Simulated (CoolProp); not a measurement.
n-dodecane at 440.23 K and 0.76 MPa is throttled through a valve to 0.492 MPa with no heat exchange. Each further row changes one setting.

Model: reference Helmholtz-energy equation of state, Lemmon 2004, in CoolProp. It is a short technical equation, of lower accuracy than the large ones.

```
case                       temperature change (K)  final density (kg/m³)
-------------------------  ----------------------  ---------------------
as stated                              (withheld)                    638
outlet pressure 0.148 MPa                    +0.2             (withheld)
outlet pressure 0.64 MPa               (withheld)                    638
```

Q: Fill in the missing entries.

A: 
- as stated, temperature change (K): +0.1
- outlet pressure 0.148 MPa, final density (kg/m³): 637
- outlet pressure 0.64 MPa, temperature change (K): +0.0
